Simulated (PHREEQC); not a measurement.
## Hard or scaling water (model solution)

Consider water at 25 °C with 0.0023 mol/kgw MgCl2 and 0.00029 mol/kgw NaF. Closed to the air; pH follows from the charge balance.

All values are PHREEQC results (ion-association model, wateq4f.dat), not measurements.

Each row changes one thing in this solution. This is a speciation only: nothing precipitates in the calculation.

| case | pH | ionic strength (mol/kgw) |
|---|---|---|
| as made | 6.96 | 0.00713 |
| NaF replaced by Na2S at the same molality | 10.23 | 0.00727 |
| NaF from 0.00029 to 0.000435 mol/kgw | 6.99 | 0.00725 |
| NaF left out | 6.90 | 0.00690 |
| 0.0003 mol/kgw Ag2SO4 added | 6.96 | 0.00725 |
| diluted 5-fold with water | 6.99 | 0.00144 |
| MgCl2 left out | 7.08 | 0.000290 |
| NaF from 0.00029 to 0.000145 mol/kgw | 6.93 | 0.00702 |

Some of these states are supersaturated (in Brucite, Cerargyrite, for instance). The polysulfide entries of wateq4f.dat were taken out for this run.
